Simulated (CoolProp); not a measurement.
Model: reference Helmholtz-energy equation of state, Akasaka 2012, in CoolProp.

**Question.** For CF3OCH3 (HFE-143m), give the phase and the Z, cv (kJ/(kg K)), speed of sound (m/s), Joule-Thomson coefficient (K/MPa) at 17.45 °C and 4.17 MPa.

**Answer.** 
- 17.45 °C and 4.17 MPa: liquid; Z 0.152, cv 0.973, speed of sound 570, Joule-Thomson coefficient -0.148
